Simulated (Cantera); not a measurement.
Input (Python, Cantera) and output of one run.

```python
import numpy as np
import cantera as ct

gas_names = [...]  # 151 gases of nasa_gas.yaml made of C, H, N, O, Si
cond_names = """
    C(gr) C6H6(L) C7H8(L) C8H18(L),n-octa H2O(s) H2O(L) Si(cr) Si(L) SiC(b) SiO2(Lqz) SiO2(hqz) SiO2(L)
    Si2N2O(s) Si3N4(a)
""".split()


# ... load() reads the species with a 1 bar reference pressure and builds the phases ...
atoms = {
    'HMDSO': {'Si': 2, 'C': 6, 'H': 18, 'O': 1},
    'O2': {'O': 2},
    'N2': {'N': 2},
}
top_T = {'C(gr)': 4500, 'SiC(b)': 3050, 'Si2N2O(s)': 2100, 'Si3N4(a)': 2400}  # K; cautious upper limits of use, not melting points


# ... equilibrate(T, P, feed) seeds the gas with the atoms and calls Mixture.equilibrate('TP', solver="vcs", rtol=1e-11, max_steps=5000) ...
results = []
feed = {'HMDSO': 1, 'O2': 0.58, 'N2': 23}  # mol
for P in [5, 15, 45, 140, 410, 1200, 3700, 11000, 33000, 100000]:
    for T in [1025, 1100, 1175, 1250, 1325, 1400, 1475, 1550, 1625, 1700, 1775, 1850, 1925]:
        mix = equilibrate(T, P, feed)
        results.append((T, P, feed, dict(zip(mix.species_names, mix.species_moles))))

for T, P, feed, n in results:
    print(f"{T:7g} {P:10.4g}  " + (" + ".join(c for c in cond_names if n.get(c, 0) > 1e-12) or "gas only"))
```

It prints:

```
   1025          5  C(gr) + Si2N2O(s)
   1100          5  C(gr) + Si2N2O(s)
   1175          5  C(gr) + Si2N2O(s)
   1250          5  C(gr) + Si2N2O(s)
   1325          5  C(gr) + SiC(b)
   1400          5  C(gr) + SiC(b)
   1475          5  C(gr) + SiC(b)
   1550          5  C(gr) + SiC(b)
   1625          5  C(gr) + SiC(b)
   1700          5  C(gr) + SiC(b)
   1775          5  C(gr) + SiC(b)
   1850          5  C(gr) + SiC(b)
   1925          5  C(gr) + SiC(b)
   1025         15  C(gr) + Si2N2O(s)
   1100         15  C(gr) + Si2N2O(s)
   1175         15  C(gr) + Si2N2O(s)
   1250         15  C(gr) + Si2N2O(s)
   1325         15  C(gr) + SiC(b)
   1400         15  C(gr) + SiC(b)
   1475         15  C(gr) + SiC(b)
   1550         15  C(gr) + SiC(b)
   1625         15  C(gr) + SiC(b)
   1700         15  C(gr) + SiC(b)
   1775         15  C(gr) + SiC(b)
   1850         15  C(gr) + SiC(b)
   1925         15  C(gr) + SiC(b)
   1025         45  C(gr) + Si2N2O(s)
   1100         45  C(gr) + Si2N2O(s)
   1175         45  C(gr) + Si2N2O(s)
   1250         45  C(gr) + Si2N2O(s)
   1325         45  C(gr) + Si2N2O(s)
   1400         45  C(gr) + SiC(b)
   1475         45  C(gr) + SiC(b)
   1550         45  C(gr) + SiC(b)
   1625         45  C(gr) + SiC(b)
   1700         45  C(gr) + SiC(b)
   1775         45  C(gr) + SiC(b)
   1850         45  C(gr) + SiC(b)
   1925         45  C(gr) + SiC(b)
   1025        140  C(gr) + Si2N2O(s)
   1100        140  C(gr) + Si2N2O(s)
   1175        140  C(gr) + Si2N2O(s)
   1250        140  C(gr) + Si2N2O(s)
   1325        140  C(gr) + Si2N2O(s)
   1400        140  C(gr) + SiC(b) + Si2N2O(s)
   1475        140  C(gr) + SiC(b)
   1550        140  C(gr) + SiC(b)
   1625        140  C(gr) + SiC(b)
   1700        140  C(gr) + SiC(b)
   1775        140  C(gr) + SiC(b)
   1850        140  C(gr) + SiC(b)
   1925        140  C(gr) + SiC(b)
   1025        410  C(gr) + SiO2(hqz) + Si2N2O(s)
   1100        410  C(gr) + Si2N2O(s)
   1175        410  C(gr) + Si2N2O(s)
   1250        410  C(gr) + Si2N2O(s)
   1325        410  C(gr) + Si2N2O(s)
   1400        410  C(gr) + Si2N2O(s)
   1475        410  C(gr) + SiC(b)
   1550        410  C(gr) + SiC(b)
   1625        410  C(gr) + SiC(b)
   1700        410  C(gr) + SiC(b)
   1775        410  C(gr) + SiC(b)
   1850        410  C(gr) + SiC(b)
   1925        410  C(gr) + SiC(b)
   1025       1200  C(gr) + SiO2(hqz) + Si2N2O(s)
   1100       1200  C(gr) + Si2N2O(s)
   1175       1200  C(gr) + Si2N2O(s)
   1250       1200  C(gr) + Si2N2O(s)
   1325       1200  C(gr) + Si2N2O(s)
   1400       1200  C(gr) + Si2N2O(s)
   1475       1200  C(gr) + Si2N2O(s)
   1550       1200  C(gr) + SiC(b)
   1625       1200  C(gr) + SiC(b)
   1700       1200  C(gr) + SiC(b)
   1775       1200  C(gr) + SiC(b)
   1850       1200  C(gr) + SiC(b)
   1925       1200  C(gr) + SiC(b)
   1025       3700  C(gr) + SiO2(hqz) + Si2N2O(s)
   1100       3700  C(gr) + SiO2(hqz) + Si2N2O(s)
   1175       3700  C(gr) + Si2N2O(s)
   1250       3700  C(gr) + Si2N2O(s)
   1325       3700  C(gr) + Si2N2O(s)
   1400       3700  C(gr) + Si2N2O(s)
   1475       3700  C(gr) + Si2N2O(s)
   1550       3700  C(gr) + Si2N2O(s)
   1625       3700  C(gr) + SiC(b)
   1700       3700  C(gr) + SiC(b)
   1775       3700  C(gr) + SiC(b)
   1850       3700  C(gr) + SiC(b)
   1925       3700  C(gr) + SiC(b)
   1025    1.1e+04  C(gr) + SiO2(hqz) + Si2N2O(s)
   1100    1.1e+04  C(gr) + SiO2(hqz) + Si2N2O(s)
   1175    1.1e+04  C(gr) + SiO2(hqz) + Si2N2O(s)
   1250    1.1e+04  C(gr) + Si2N2O(s)
   1325    1.1e+04  C(gr) + Si2N2O(s)
   1400    1.1e+04  C(gr) + Si2N2O(s)
   1475    1.1e+04  C(gr) + Si2N2O(s)
   1550    1.1e+04  C(gr) + Si2N2O(s)
   1625    1.1e+04  C(gr) + Si2N2O(s)
   1700    1.1e+04  C(gr) + SiC(b)
   1775    1.1e+04  C(gr) + SiC(b)
   1850    1.1e+04  C(gr) + SiC(b)
   1925    1.1e+04  C(gr) + SiC(b)
   1025    3.3e+04  C(gr) + SiO2(hqz) + Si2N2O(s)
   1100    3.3e+04  C(gr) + SiO2(hqz) + Si2N2O(s)
   1175    3.3e+04  C(gr) + SiO2(hqz) + Si2N2O(s)
   1250    3.3e+04  C(gr) + Si2N2O(s)
   1325    3.3e+04  C(gr) + Si2N2O(s)
   1400    3.3e+04  C(gr) + Si2N2O(s)
   1475    3.3e+04  C(gr) + Si2N2O(s)
   1550    3.3e+04  C(gr) + Si2N2O(s)
   1625    3.3e+04  C(gr) + Si2N2O(s)
   1700    3.3e+04  C(gr) + Si2N2O(s)
   1775    3.3e+04  C(gr) + SiC(b)
   1850    3.3e+04  C(gr) + SiC(b)
   1925    3.3e+04  C(gr) + SiC(b)
   1025      1e+05  C(gr) + SiO2(hqz) + Si2N2O(s)
   1100      1e+05  C(gr) + SiO2(hqz) + Si2N2O(s)
   1175      1e+05  C(gr) + SiO2(hqz) + Si2N2O(s)
   1250      1e+05  C(gr) + SiO2(hqz) + Si2N2O(s)
   1325      1e+05  C(gr) + Si2N2O(s)
   1400      1e+05  C(gr) + Si2N2O(s)
   1475      1e+05  C(gr) + Si2N2O(s)
   1550      1e+05  C(gr) + Si2N2O(s)
   1625      1e+05  C(gr) + Si2N2O(s)
   1700      1e+05  C(gr) + Si2N2O(s)
   1775      1e+05  C(gr) + Si2N2O(s)
   1850      1e+05  C(gr) + SiC(b)
   1925      1e+05  C(gr) + SiC(b)
```

Equilibrium computed with Cantera from the NASA thermochemical tables; the gas is ideal and each condensed phase is pure. The feed counts by its element totals alone. N2 is the only nitrogen source here; it is nearly inert below about 1500 K, so the nitride shown seldom forms there in practice. Mutual solubility and eutectic melting of coexisting phases are not modelled. The tables hold silica as quartz up to 1696 K and as liquid above; real silica turns to tridymite and cristobalite and melts near 1996 K.
